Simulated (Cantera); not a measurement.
A Cantera script and what it prints.

```python
import numpy as np
import cantera as ct

gas_names = [...]  # 93 gases of nasa_gas.yaml made of C, H, N, Ti
cond_names = """
    C(gr) C6H6(L) C7H8(L) C8H18(L),n-octa Ti(a) Ti(b) Ti(L) TiC(s) TiC(L) TiN(s) TiN(L)
""".split()


# ... load() reads the species with a 1 bar reference pressure and builds the phases ...
atoms = {
    'Ti': {'Ti': 1},
    'H2': {'H': 2},
    'N2': {'N': 2},
    'CH4': {'C': 1, 'H': 4},
}
top_T = {'C(gr)': 4500}  # K; cautious upper limits of use, not melting points


# ... equilibrate(T, P, feed) seeds the gas with the atoms and calls Mixture.equilibrate('TP', solver="vcs", rtol=1e-11, max_steps=5000) ...
results = []
T = 1775  # K
P = 2900  # Pa
for m in [1.3, 2.9, 6.6, 15, 33, 74, 170]:
    feed = {'Ti': 1, 'H2': m, 'N2': 13, 'CH4': 0.24}  # mol
    mix = equilibrate(T, P, feed)
    results.append((T, P, feed, dict(zip(mix.species_names, mix.species_moles))))
    x = sorted(zip(gas.X, gas.species_names), reverse=True)
    print(f"T = {T:g} K  P = {P:g} Pa  n(H2) = {m:g} mol  gas = {mix.phase_moles(0):.4g} mol")
    print("   x: " + "  ".join(f"{s} {v:.3e}" for v, s in x if v > 1e-05))
    print("   condensed (mol): " + ("  ".join(f"{mix.phase(i).name} {mix.phase_moles(i):.4g}"
          for i in range(1, mix.n_phases) if mix.phase_moles(i) > 1e-12) or "none"))
```

It prints:

```
T = 1775 K  P = 2900 Pa  n(H2) = 1.3 mol  gas = 14.4 mol
   x: N2 8.758e-01  H2 1.230e-01  H 5.962e-04  HCN 5.118e-04  HNC 1.835e-05
   condensed (mol): TiC(s) 0.2323  TiN(s) 0.7677
T = 1775 K  P = 2900 Pa  n(H2) = 2.9 mol  gas = 16 mol
   x: N2 7.881e-01  H2 2.105e-01  H 7.798e-04  HCN 6.024e-04  HNC 2.159e-05
   condensed (mol): TiC(s) 0.2299  TiN(s) 0.7701
T = 1775 K  P = 2900 Pa  n(H2) = 6.6 mol  gas = 19.7 mol
   x: N2 6.398e-01  H2 3.585e-01  H 1.018e-03  HCN 6.382e-04  HNC 2.288e-05
   condensed (mol): TiC(s) 0.2268  TiN(s) 0.7732
T = 1775 K  P = 2900 Pa  n(H2) = 15 mol  gas = 28.11 mol
   x: H2 5.498e-01  N2 4.484e-01  H 1.260e-03  HCN 5.538e-04  HNC 1.985e-05
   condensed (mol): TiC(s) 0.2236  TiN(s) 0.7764
T = 1775 K  P = 2900 Pa  n(H2) = 33 mol  gas = 46.12 mol
   x: H2 7.249e-01  N2 2.732e-01  H 1.447e-03  HCN 3.875e-04  HNC 1.389e-05
   condensed (mol): TiC(s) 0.2211  TiN(s) 0.7789
T = 1775 K  P = 2900 Pa  n(H2) = 74 mol  gas = 87.16 mol
   x: H2 8.536e-01  N2 1.446e-01  H 1.570e-03  HCN 2.225e-04
   condensed (mol): TiC(s) 0.2194  TiN(s) 0.7806
T = 1775 K  P = 2900 Pa  n(H2) = 170 mol  gas = 183.2 mol
   x: H2 9.295e-01  N2 6.876e-02  H 1.639e-03  HCN 1.104e-04
   condensed (mol): TiC(s) 0.2184  TiN(s) 0.7816
```

Cantera equilibrium calculation (NASA polynomials, part measured and part estimated; ideal gas, pure solids and liquids). Mutual solubility and eutectic melting of coexisting phases are not modelled. TiN, TiC: taken at fixed stoichiometry. Condensed phases not in the tables: solid solutions among these carbides, nitrides and lower oxides.
